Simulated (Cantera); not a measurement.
# Reactions in the system H-Mg-O

Cantera with NASA thermochemical tables; ideal gases at 1 bar, condensed phases pure. Values are per mole of reaction as written; species without (g) are pure solids or liquids, kept so even where they would boil at 1 bar.

H₂O(g) + O(g) + Mg → Mg(OH)₂

```tsv
T (K)	ΔH° (kJ)	ΔS° (J/K)	ΔG° (kJ)	log10 K
473	-930.7	-316.1	-781.2	86.27
573	-929.1	-312.9	-749.8	68.35
673	-927.1	-309.8	-718.7	55.78
773	-925.1	-307.0	-687.8	46.48
873	-923.1	-304.5	-657.2	39.32
```

Mg(OH)₂ → MgO + OH(g) + H(g)

```csv
T (K),ΔH° (kJ),ΔS° (J/K),ΔG° (kJ),log10 K
473,581.3,263.7,456.5,-50.42
573,580.8,262.8,430.2,-39.22
673,580.1,261.7,404.0,-31.35
773,579.2,260.4,377.9,-25.53
873,578.2,259.2,351.9,-21.05
```
